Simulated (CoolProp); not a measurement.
Vapour pressure (MPa) of CF3OCH3 (HFE-143m): the reference equation beside estimates from Tc = 104.8 °C, pc = 3.645 MPa, ω = 0.289. Clausius-Clapeyron is anchored at 44.65 °C with a constant enthalpy of vaporisation of 15.91 kJ/mol.

Values from CoolProp's reference Helmholtz-energy equation of state, Akasaka 2012.

```
T (°C)  reference  Lee-Kesler  Clausius-Clapeyron  van der Waals  Redlich-Kwong  Soave-Redlich-Kwong  Peng-Robinson
------  ---------  ----------  ------------------  -------------  -------------  -------------------  -------------
19.95      0.4941      0.4983              0.5914          1.209         0.7159               0.4995         0.4937
24.95      0.5735      0.5784              0.6599          1.309         0.8102               0.5805         0.5733
29.85      0.6602      0.6658              0.7321          1.412         0.9105               0.6691         0.6604
34.85      0.7585      0.7647              0.8112          1.522          1.021               0.7695         0.7593
39.75      0.8651      0.8718              0.8941          1.635          1.139               0.8785         0.8667
44.65      0.9825      0.9896              0.9825          1.753          1.265               0.9985         0.9851
49.65       1.114       1.122               1.079          1.879          1.403                    …          1.118
54.55           …       1.263                   …          2.008          1.548                1.278          1.261
59.45       1.410       1.418               1.284          2.142          1.703                1.435          1.417
64.45           …       1.589               1.399          2.284              …                1.610          1.591
69.35       1.765       1.773               1.517          2.429          2.047                1.797          1.777
74.25           …       1.972               1.641          2.580          2.233                1.998          1.978
```

Task: Fill in the missing entries.

Result: 
- 49.65, Soave-Redlich-Kwong: 1.133
- 54.55, reference: 1.255
- 54.55, Clausius-Clapeyron: 1.179
- 64.45, reference: 1.582
- 64.45, Redlich-Kwong: 1.871
- 74.25, reference: 1.963

Absolute difference from the reference over all 12 rows, mean and median: Lee-Kesler 0.7 and 0.7 %, Clausius-Clapeyron 9.7 and 9.9 %, van der Waals 79.1 and 73.5 %, Redlich-Kwong 28.1 and 27.3 %, Soave-Redlich-Kwong 1.6 and 1.7 %, Peng-Robinson 0.3 and 0.3 %.
